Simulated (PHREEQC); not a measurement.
PHREEQC input (ion-association model, phreeqc.dat):

```
SOLUTION 1
  temp 30
  units mol/kgw
  pH 7 charge
  S(6) 0.0051
  Ca 0.0051
  P 0.15
  Na 0.3
  Cl 5.7e-05
  K 5.7e-05
END
```

Output (species under 1e-12 mol/kgw left out):

```
Initial solution 1.

-----------------------------Solution composition------------------------------

	Elements           Molality       Moles

	Ca                5.100e-03   5.100e-03
	Cl                5.700e-05   5.700e-05
	K                 5.700e-05   5.700e-05
	Na                3.000e-01   3.000e-01
	P                 1.500e-01   1.500e-01
	S(6)              5.100e-03   5.100e-03

----------------------------Description of solution----------------------------

                                       pH  =   8.414      Charge balance
                                       pe  =   4.000
    Specific Conductance (µS/cm,  30°C)  = 19693
                        Density (g/cm³)  =   1.01530
                               Volume (L)  =   1.00659
                        Activity of water  =   0.993
                 Ionic strength (mol/kgw)  =   4.150e-01
                       Mass of water (kg)  =   1.000e+00
                 Total alkalinity (eq/kg)  =   1.500e-01
                       Temperature (°C)  =  30.00
                  Electrical balance (eq)  =   7.867e-10
 Percent error, 100*(Cat-|An|)/(Cat+|An|)  =   0.00
                               Iterations  =  10
                                  Total H  = 1.111624e+02
                                  Total O  = 5.612662e+01

----------------------------Distribution of species----------------------------

                                               Log       Log       Log    mole V
   Species          Molality    Activity  Molality  Activity     Gamma  cm³/mol

   OH-             5.853e-06   3.777e-06    -5.233    -5.423    -0.190     -2.89
   H+              5.015e-09   3.858e-09    -8.300    -8.414    -0.114      0.00
   H2O             5.551e+01   9.925e-01     1.744    -0.003     0.000     18.09
Ca            5.100e-03
   CaPO4-          2.334e-03   1.635e-03    -2.632    -2.786    -0.154     (0)
   CaHPO4          2.209e-03   2.430e-03    -2.656    -2.614     0.041     (0)
   Ca+2            5.281e-04   1.405e-04    -3.277    -3.852    -0.575    -16.83
   CaSO4           1.973e-05   2.171e-05    -4.705    -4.663     0.041      7.68
   CaH2PO4+        9.811e-06   6.875e-06    -5.008    -5.163    -0.154     (0)
   CaOH+           8.236e-09   6.001e-09    -8.084    -8.222    -0.138     (0)
Cl            5.700e-05
   Cl-             5.700e-05   3.764e-05    -4.244    -4.424    -0.180     18.77
K             5.700e-05
   K+              5.385e-05   3.526e-05    -4.269    -4.453    -0.184      9.66
   KHPO4-          2.823e-06   1.978e-06    -5.549    -5.704    -0.154     38.88
   KSO4-           3.225e-07   2.260e-07    -6.491    -6.646    -0.154     34.81
Na            3.000e-01
   Na+             2.825e-01   2.029e-01    -0.549    -0.693    -0.144     -0.48
   NaHPO4-         1.625e-02   1.138e-02    -1.789    -1.944    -0.154     65.08
   NaSO4-          1.254e-03   8.784e-04    -2.902    -3.056    -0.154     19.38
P             1.500e-01
   HPO4-2          1.266e-01   2.877e-02    -0.898    -1.541    -0.643      8.95
   NaHPO4-         1.625e-02   1.138e-02    -1.789    -1.944    -0.154     65.08
   H2PO4-          2.482e-03   1.739e-03    -2.605    -2.760    -0.154     34.20
   CaPO4-          2.334e-03   1.635e-03    -2.632    -2.786    -0.154     (0)
   CaHPO4          2.209e-03   2.430e-03    -2.656    -2.614     0.041     (0)
   PO4-3           1.524e-04   3.709e-06    -3.817    -5.431    -1.614    -18.70
   CaH2PO4+        9.811e-06   6.875e-06    -5.008    -5.163    -0.154     (0)
   KHPO4-          2.823e-06   1.978e-06    -5.549    -5.704    -0.154     38.88
   H3PO4           9.520e-10   1.047e-09    -9.021    -8.980     0.041     47.66
S(6)          5.100e-03
   SO4-2           3.826e-03   8.371e-04    -2.417    -3.077    -0.660     17.49
   NaSO4-          1.254e-03   8.784e-04    -2.902    -3.056    -0.154     19.38
   CaSO4           1.973e-05   2.171e-05    -4.705    -4.663     0.041      7.68
   KSO4-           3.225e-07   2.260e-07    -6.491    -6.646    -0.154     34.81
   HSO4-           4.817e-10   3.510e-10    -9.317    -9.455    -0.138     41.14

------------------------------Saturation indices-------------------------------

  Phase               SI** log IAP   log K(303 K,   1 atm)

  Gypsum           -2.35     -6.94   -4.58  CaSO4:2H2O
  H2(g)           -24.89    -28.00   -3.11  H2
  H2O(g)           -1.38     -0.00    1.38  H2O
  Halite           -6.69     -5.12    1.57  NaCl
  Hydroxyapatite   13.63      9.77   -3.86  Ca5(PO4)3OH
  O2(g)           -31.88    -34.80   -2.93  O2
  Sylvite          -9.80     -8.88    0.92  KCl

**For a gas, SI = log10(fugacity). Fugacity = pressure * phi / 1 atm.
  For ideal gases, phi = 1.
```

Precipitation was switched off in this run. The solution is supersaturated, for example in Hydroxyapatite, so a real one may precipitate; this is no full list. Rows of some solids may be left out of the saturation table. The pe isn't typed and stays at its default of 4, so the indices of metals, sulfur and redox gases mean little. The printed conductance leaves out ions that have no diffusion coefficient in the database.
